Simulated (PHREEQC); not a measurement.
PHREEQC input (ion-association model, phreeqc.dat):

```
SOLUTION 1
  temp 25
  units mol/kgw
  pH 7 charge
  S(6) 0.21
  Zn 0.21
  B 0.00012
END
```

Output (species under 1e-08 mol/kgw left out):

```
Initial solution 1.

-----------------------------Solution composition------------------------------

	Elements           Molality       Moles

	B                 1.200e-04   1.200e-04
	S(6)              2.100e-01   2.100e-01
	Zn                2.100e-01   2.100e-01

----------------------------Description of solution----------------------------

                                       pH  =   5.484      Charge balance
                                       pe  =   4.000
    Specific Conductance (µS/cm,  25°C)  = 11506
                        Density (g/cm³)  =   1.03084
                               Volume (L)  =   1.00298
                        Activity of water  =   0.995
                 Ionic strength (mol/kgw)  =   4.041e-01
                       Mass of water (kg)  =   1.000e+00
                 Total alkalinity (eq/kg)  =  -1.352e-14
                       Temperature (°C)  =  25.00
                  Electrical balance (eq)  =   3.690e-10
 Percent error, 100*(Cat-|An|)/(Cat+|An|)  =   0.00
                               Iterations  =   7
                                  Total H  = 1.110128e+02
                                  Total O  = 5.634659e+01

----------------------------Distribution of species----------------------------

                                               Log       Log       Log    mole V
   Species          Molality    Activity  Molality  Activity     Gamma  cm³/mol

   H+              4.257e-06   3.284e-06    -5.371    -5.484    -0.113      0.00
   H2O             5.551e+01   9.953e-01     1.744    -0.002     0.000     18.07
B             1.200e-04
   H3BO3           1.200e-04   1.317e-04    -3.921    -3.881     0.040     39.23
   H2BO3-          3.158e-08   2.307e-08    -7.501    -7.637    -0.136     (0)
S(6)          2.100e-01
   ZnSO4           7.436e-02   8.161e-02    -1.129    -1.088     0.040     21.71
   SO4-2           6.644e-02   1.485e-02    -1.178    -1.828    -0.651     16.79
   Zn(SO4)2-2      3.460e-02   9.852e-03    -1.461    -2.006    -0.546     -7.85
   HSO4-           6.492e-06   4.742e-06    -5.188    -5.324    -0.136     40.81
Zn            2.100e-01
   Zn+2            1.010e-01   2.344e-02    -0.996    -1.630    -0.634    -24.27
   ZnSO4           7.436e-02   8.161e-02    -1.129    -1.088     0.040     21.71
   Zn(SO4)2-2      3.460e-02   9.852e-03    -1.461    -2.006    -0.546     -7.85
   ZnOH+           1.066e-05   7.789e-06    -4.972    -5.109    -0.136     (0)
   Zn(OH)2         2.469e-08   2.710e-08    -7.607    -7.567     0.040     (0)

------------------------------Saturation indices-------------------------------

  Phase               SI** log IAP   log K(298 K,   1 atm)

  H2(g)           -19.02    -22.12   -3.10  H2
  H2O(g)           -1.50     -0.00    1.50  H2O
  O2(g)           -45.26    -48.15   -2.89  O2
  Zn(OH)2(e)       -2.17      9.33   11.50  Zn(OH)2

**For a gas, SI = log10(fugacity). Fugacity = pressure * phi / 1 atm.
  For ideal gases, phi = 1.
```

No solid was allowed to form. Rows of some solids may be left out of the saturation table. The pe isn't typed and stays at its default of 4, so the indices of metals, sulfur and redox gases mean little. The printed conductance leaves out ions that have no diffusion coefficient in the database.
